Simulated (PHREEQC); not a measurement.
0.026 g of hydrous ferric oxide (600 m²/g; 0.2 weak and 0.005 strong sites per Fe, Dzombak-Morel constants, diffuse double layer) in 1 kg of water with 0.005 mol/kgw of an inert sodium salt and 1e-07 mol ZnCl2, 3.5e-06 mol CuSO4 and 3.9e-06 mol PbCl2, at 25 °C; the pH is set by adding NaOH or the inert anion's acid. Oxygen alone is held at its pressure in air (log pO2 = -0.68). No CO2 enters from the air. Precipitation was switched off in this run.

The series has 13 steps of pH, from 3 to 11.

All values are PHREEQC results (ion-association model, wateq4f.dat), not measurements.

Near which pH is half of the Zn sorbed, and on which side is more sorbed?

Near pH 7.4, with more sorbed at higher pH.

Near which pH is half of the S sorbed, and on which side is more sorbed?

Near pH 6.1, with more sorbed at lower pH.

Near which pH is half of the Cu sorbed, and on which side is more sorbed?

Near pH 5.9, with more sorbed at higher pH.

Complexes and solids missing from the database can't appear. The database's constant for dissolved Cu(OH)2 is higher than later reviews accept. The oxide is taken as insoluble; below pH 4 it would dissolve.
